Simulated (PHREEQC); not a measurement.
A solution holds 0.0017 mol/kgw CuCl2, 0.00026 mol/kgw HCl and 0.023 mol/kgw KCl, at 50 °C. Closed to the air; pH follows from the charge balance.

Computed with PHREEQC (ion-association model, wateq4f.dat).

### Question
Give the saturation index SI = log(IAP/K) of Atacamite (Cu2(OH)3Cl), Tenorite (CuO), before anything precipitates. Which could form?

### Answer
Atacamite -3.17; Tenorite -2.55. All of them are undersaturated. (pH 3.65.)

Away from 25 °C the constants follow the database's enthalpies or fits; those with neither stay at their 25 °C values.
